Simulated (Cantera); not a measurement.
A freely propagating, adiabatic, planar premixed flame of 8.10 % C2H6, 18.6 % O2, 73.3 % N2, equivalence ratio 1.5, unburnt at 400 K and 1000000 Pa; mixture-averaged transport, grid criteria slope 0.08 and curve 0.16, no radiation.

Cantera simulation using GRI-Mech 3.0 (53 species, 325 reactions); the numbers are that mechanism's predictions, not measurements. Burning velocities carry a grid error of a few per cent, more on coarse grids.

Task: Predict: laminar burning velocity; thermal thickness; peak x(CH2); peak x(CH3); peak x(CH4).

Result: 
```json
{
 "laminar_burning_velocity": "15.4 cm/s",
 "thermal_thickness": "0.114 mm",
 "peak x(CH2)": "1.04e-5",
 "peak x(CH3)": "0.000810",
 "peak x(CH4)": "0.00753"
}
```
